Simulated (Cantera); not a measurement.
A Cantera script and its output.

```python
import numpy as np
import cantera as ct

gas = ct.Solution("gri30.yaml")
gas.TPX = 575, 600000, {'C2H4': 1, 'O2': 5.4, 'N2': 26.9}
inlet = ct.Reservoir(gas, clone=True)
gas.equilibrate("HP")  # start burning
reactor = ct.IdealGasConstPressureReactor(gas, energy="on", clone=False)
exhaust = ct.Reservoir(gas, clone=True)
tau = [0.044, 0.022, 0.011, 0.0055, 0.0028, 0.0014, 0.00069, 0.00035, 0.00017, 8.7e-05, 4.3e-05, 2.2e-05, 1.1e-05][0]
for a, b in ((inlet, reactor), (reactor, exhaust)):
    ct.MassFlowController(a, b, mdot=lambda t: reactor.mass / tau)
net = ct.ReactorNet([reactor])
show = ['C2H4', 'O2', 'CH2CO', 'H2O2', 'C2H']

rows = []
print(f"{'tau/s':>10s}{'T/K':>9s}" + "".join(f"{s:>11s}" for s in show))
for tau in [0.044, 0.022, 0.011, 0.0055, 0.0028, 0.0014, 0.00069, 0.00035, 0.00017, 8.7e-05, 4.3e-05, 2.2e-05, 1.1e-05]:
    net.initial_time = 0.0
    net.advance(30 * tau)
    before = gas.X
    net.advance(40 * tau)
    drift = np.max(np.abs(gas.X - before) / (gas.X + 1e-9))
    rows.append([gas.T, *gas[show].X, drift])
    print(f"{tau:10.3e}{gas.T:9.1f}" + "".join(f"{x:11.3e}" for x in gas[show].X))
```

It prints:

```
     tau/s      T/K       C2H4         O2      CH2CO       H2O2        C2H
 4.400e-02   1698.8  7.104e-06  7.212e-02  4.114e-06  1.022e-07  9.142e-10
 2.200e-02   1696.9  1.105e-05  7.219e-02  6.660e-06  1.402e-07  1.439e-09
 1.100e-02   1693.9  1.699e-05  7.230e-02  1.066e-05  1.919e-07  2.202e-09
 5.500e-03   1689.4  2.589e-05  7.249e-02  1.688e-05  2.614e-07  3.272e-09
 2.800e-03   1682.6  3.888e-05  7.279e-02  2.621e-05  3.517e-07  4.661e-09
 1.400e-03   1671.8  5.925e-05  7.332e-02  4.094e-05  4.762e-07  6.459e-09
 6.900e-04   1654.2  9.287e-05  7.423e-02  6.462e-05  6.536e-07  8.596e-09
 3.500e-04   1626.8  1.501e-04  7.578e-02  1.020e-04  9.105e-07  1.064e-08
 1.700e-04   1573.9  2.927e-04  7.907e-02  1.817e-04  1.457e-06  1.189e-08
 8.700e-05    575.0  3.003e-02  1.622e-01 -3.942e-17 -1.332e-17  3.984e-44
 4.300e-05    575.0  3.003e-02  1.622e-01 -6.311e-21 -2.132e-21  1.164e-51
 2.200e-05    575.0  3.003e-02  1.622e-01 -3.986e-22 -1.347e-22  4.131e-55
 1.100e-05    575.0  3.003e-02  1.622e-01 -2.518e-23 -8.507e-24  1.614e-57
```

Detailed kinetics in Cantera: GRI-Mech 3.0 (53 species, 325 reactions). GRI-Mech 3.0 was tuned for natural gas; its chemistry of ethylene as a main component is partial and can be far from experiment.
